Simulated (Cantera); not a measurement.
Source: NASA polynomial tables (part measured, part estimated), evaluated in Cantera. Values are per mole of reaction as written; species without (g) are pure solids or liquids, kept so even where they would boil at 1 bar.

**Question.** Between 400 and 1600 K, where is each reaction favourable under standard conditions?
- 2 NO2(g) + 3 Mg → N2O(g) + 3 MgO

**Answer.** 
- 2 NO2(g) + 3 Mg → N2O(g) + 3 MgO: ΔG° is -1680 kJ at 400 K and -1341 kJ at 1600 K; it stays negative (K > 1). ΔH° is -1807 kJ and ΔS° -292 J/K at 1600 K.
